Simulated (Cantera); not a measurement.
# Thermodynamics of silicon carbide growth, feed SiF4 + C2H4 + H2

Charge: 1 mol SiF4, 0.12 mol C2H4, a varied amount of H2, at 0.860 bar.

These are equilibrium values from Cantera (NASA tables, ideal gas, pure condensed phases), not measurements of a reactor. Candidate condensed phases: C, C6H6, C7H8, C8H18, Si, SiC; 113 gas species. The tables' values for SiF2, SiF3 are old estimates. The numbers say what is thermodynamically allowed, not how fast it happens.

**Question.** Map the stable condensed phases over T = 1473, 1573, 1673, 1773, 1873, 1973, 2073, 2173, 2273, 2373, 2473, 2573 K and n(H2) in mol = 18, 28, 45, 71, 110, 180, 280, 440.

**Answer.** 
```
T in K \ n(H2) in mol
          18  28  45  71 110 180 280 440
   2573    A   A   A   A   A   A   A   A
   2473    A   A   A   A   A   A   A   A
   2373    B   A   C   C   A   A   A   A
   2273    B   C   C   C   C   C   C   C
   2173    B   D   C   C   C   C   C   C
   2073    B   D   C   C   C   C   C   C
   1973    D   D   D   C   C   C   C   C
   1873    D   D   D   C   C   C   C   C
   1773    D   D   D   D   C   C   C   C
   1673    D   D   D   D   C   C   C   C
   1573    B   D   D   D   C   C   C   C
   1473    B   D   D   D   C   C   C   C
```
A: gas only; B: C; C: SiC; D: C + SiC.
